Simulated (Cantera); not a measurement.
## Gas-phase reforming

An isothermal, constant-pressure homogeneous reactor starts with CH₄ : CO₂ : H₂ = 1 : 0.69 : 0.18 (molar parts), at 1900 K and 101000 Pa.

Detailed kinetics in Cantera: GRI-Mech 3.0 (53 species, 325 reactions).

```csv
t (s),x CH₄,x CO₂,x H₂,x H₂O₂,x H,x CH₂O,x HCO
0.000400,0.245,0.270,0.324,1.24e-12,0.000317,4.27e-5,3.68e-7
0.000812,0.156,0.212,0.376,2.69e-12,0.000375,2.45e-5,2.21e-7
0.00165,0.0865,0.138,0.389,6.23e-12,0.000422,1.32e-5,1.32e-7
0.00335,0.0426,0.0660,0.378,1.24e-11,0.000465,6.63e-6,9.34e-8
0.00681,0.0234,0.0308,0.385,1.46e-11,0.000512,3.46e-6,8.45e-8
0.0138,0.0178,0.0230,0.415,9.80e-12,0.000539,2.00e-6,8.36e-8
0.0281,0.0147,0.0175,0.453,4.86e-12,0.000555,1.08e-6,8.60e-8
0.0570,0.0114,0.0115,0.492,1.84e-12,0.000570,5.01e-7,9.10e-8
0.116,0.00798,0.00626,0.525,<1e-12,0.000583,2.22e-7,9.72e-8
0.235,0.00518,0.00254,0.549,<1e-12,0.000592,1.20e-7,1.02e-7
0.478,0.00331,0.000596,0.562,<1e-12,0.000596,9.50e-8,1.06e-7
0.970,0.00259,4.30e-5,0.566,<1e-12,0.000597,9.16e-8,1.06e-7
1.97,0.00253,6.80e-7,0.566,<1e-12,0.000597,9.14e-8,1.06e-7
4.00,0.00253,4.57e-7,0.566,<1e-12,0.000597,9.14e-8,1.06e-7
```
x: mole fraction; the columns are a selection and need not sum to one.

Equilibrium at this temperature and pressure: CH₄ 0.00253, CO₂ 4.60e-7, H₂ 0.566, H₂O₂ <1e-12, H 0.000597, CH₂O 9.14e-8, HCO 1.06e-7 (gas phase only).
